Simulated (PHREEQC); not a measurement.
Part of a PHREEQC output (ion-association model, phreeqc.dat) (species under 1e-09 mol/kgw left out):

```
Initial solution 1.

-----------------------------Solution composition------------------------------

	Elements           Molality       Moles

	Cl                3.600e-04   3.600e-04
	Cu(2)             9.800e-02   9.800e-02
	N(5)              1.960e-01   1.960e-01
	Na                2.800e-04   2.800e-04
	S(6)              1.400e-04   1.400e-04

----------------------------Description of solution----------------------------

                                       pH  =   3.545      Charge balance
                                       pe  =   4.000
    Specific Conductance (µS/cm,  25°C)  = 16944
                        Density (g/cm³)  =   1.01199
                               Volume (L)  =   1.00634
                        Activity of water  =   0.995
                 Ionic strength (mol/kgw)  =   2.944e-01
                       Mass of water (kg)  =   1.000e+00
                 Total alkalinity (eq/kg)  =  -3.600e-04
                       Temperature (°C)  =  25.00
                  Electrical balance (eq)  =  -2.937e-17
 Percent error, 100*(Cat-|An|)/(Cat+|An|)  =  -0.00
                               Iterations  =   9
                                  Total H  = 1.110128e+02
                                  Total O  = 5.609478e+01

----------------------------Distribution of species----------------------------

                                               Log       Log       Log    mole V
   Species          Molality    Activity  Molality  Activity     Gamma  cm³/mol

   H+              3.639e-04   2.849e-04    -3.439    -3.545    -0.106      0.00
   H2O             5.551e+01   9.950e-01     1.744    -0.002     0.000     18.07
Cl            3.600e-04
   Cl-             3.344e-04   2.297e-04    -3.476    -3.639    -0.163     18.54
   CuCl+           2.562e-05   1.766e-05    -4.591    -4.753    -0.162      1.30
   CuCl2           2.036e-09   2.179e-09    -8.691    -8.662     0.029     31.02
Cu(2)         9.800e-02
   Cu+2            9.789e-02   2.856e-02    -1.009    -1.544    -0.535    -25.63
   CuSO4           8.079e-05   8.646e-05    -4.093    -4.063     0.029     13.09
   CuCl+           2.562e-05   1.766e-05    -4.591    -4.753    -0.162      1.30
   Cu2(OH)2+2      1.501e-06   4.354e-07    -5.824    -6.361    -0.537     (0)
   CuOH+           1.447e-06   9.975e-07    -5.840    -6.001    -0.162     (0)
   Cu(OH)2         6.801e-09   7.278e-09    -8.167    -8.138     0.029     (0)
   CuCl2           2.036e-09   2.179e-09    -8.691    -8.662     0.029     31.02
N(5)          1.960e-01
   NO3-            1.960e-01   1.294e-01    -0.708    -0.888    -0.180     30.00
Na            2.800e-04
   Na+             2.800e-04   2.047e-04    -3.553    -3.689    -0.136     -0.82
   NaSO4-          2.104e-08   1.521e-08    -7.677    -7.818    -0.141     18.47
S(6)          1.400e-04
   CuSO4           8.079e-05   8.646e-05    -4.093    -4.063     0.029     13.09
   SO4-2           5.862e-05   1.482e-05    -4.232    -4.829    -0.597     16.44
   HSO4-           5.595e-07   4.107e-07    -6.252    -6.387    -0.134     40.73
   NaSO4-          2.104e-08   1.521e-08    -7.677    -7.818    -0.141     18.47

------------------------------Saturation indices-------------------------------

  Phase               SI** log IAP   log K(298 K,   1 atm)

  H2(g)           -15.14    -18.24   -3.10  H2
  H2O(g)           -1.51     -0.00    1.50  H2O
  Halite           -8.90     -7.33    1.57  NaCl
  O2(g)           -53.01    -55.90   -2.89  O2

**For a gas, SI = log10(fugacity). Fugacity = pressure * phi / 1 atm.
  For ideal gases, phi = 1.
```

Question: What share of the Cl does its main species hold, and what mean charge does dissolved Cl carry?

Answer: Cl- holds 93 % of the Cl; over all its species the charge per Cl is -0.86.

Precipitation was switched off in this run. Rows of some solids may be left out of the saturation table. The pe isn't typed and stays at its default of 4, so the indices of metals, sulfur and redox gases mean little.
